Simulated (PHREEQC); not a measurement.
PHREEQC input (Pitzer model, pitzer.dat):

```
SOLUTION 1
  temp 25
  units mmol/kgw
  pH 7 charge
  Ca 6
END
```

Output (species under 1e-12 mol/kgw left out):

```
Initial solution 1.

-----------------------------Solution composition------------------------------

	Elements           Molality       Moles

	Ca                6.000e-03   6.000e-03

----------------------------Description of solution----------------------------

                                       pH  =  11.997      Charge balance
                                       pe  =   4.000
    Specific Conductance (µS/cm,  25°C)  = 2763
                        Density (g/cm³)  =   0.99764
                               Volume (L)  =   1.00281
                        Activity of water  =   1.000
                 Ionic strength (mol/kgw)  =   1.800e-02
                       Mass of water (kg)  =   1.000e+00
                 Total alkalinity (eq/kg)  =   1.200e-02
                       Temperature (°C)  =  25.00
                  Electrical balance (eq)  =   3.472e-14
 Percent error, 100*(Cat-|An|)/(Cat+|An|)  =   0.00
                               Iterations  =   9
                         Gamma iterations  =   2
                      Osmotic coefficient  =   0.89757
                         Density of water  =   0.99704
                                  Total H  = 1.110244e+02
                                  Total O  = 5.551822e+01

----------------------------Distribution of species----------------------------

                                                    MacInnes  MacInnes
                                MacInnes       Log       Log       Log    mole V
   Species          Molality    Activity  Molality  Activity     Gamma  cm³/mol

   OH-             1.200e-02   1.004e-02    -1.921    -1.998    -0.077     -3.99
   H+              1.157e-12   1.008e-12   -11.937   -11.997    -0.060      0.00
   H2O             5.551e+01   9.997e-01     1.744    -0.000     0.000     18.07
Ca            6.000e-03
   Ca+2            6.000e-03   3.310e-03    -2.222    -2.480    -0.258    -17.83

------------------------------Saturation indices-------------------------------

  Phase               SI** log IAP   log K(298 K,   1 atm)

  H2O(g)           -1.50     -0.00    1.50  H2O
  Portlandite      -1.29     -6.48   -5.19  Ca(OH)2

**For a gas, SI = log10(fugacity). Fugacity = pressure * phi / 1 atm.
  For ideal gases, phi = 1.
```

No solid was allowed to form. Rows of some solids may be left out of the saturation table. The pe isn't typed and stays at its default of 4, so the indices of metals, sulfur and redox gases mean little.
